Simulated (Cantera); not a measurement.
Charge: 1 mol Si2H6, 5.3 mol H2O, 36 mol H2.

Method: chemical equilibrium by Gibbs-energy minimisation in Cantera with the NASA 1993 tables (ideal gas, pure condensed phases). Candidate condensed phases: H2O, Si, SiO2; 18 gas species. The feed counts by its element totals alone. The tables hold silica as quartz up to 1696 K and as liquid above; real silica turns to tridymite and cristobalite and melts near 1996 K. Gases not in the tables: Si(OH)4. Rates play no part.

Q: What condenses at these points (T in °C, P in Pa): (1750, 1400); (1650, 5); (1250, 85); (1400, 21); (1200, 21)?

A: 
```tsv
T (°C)	P in Pa	condensed phases	Si condensed (%)
1750	1400	gas only	0.0
1650	5	gas only	0.0
1250	85	SiO2	99.7
1400	21	SiO2	65.8
1200	21	SiO2	99.7
```
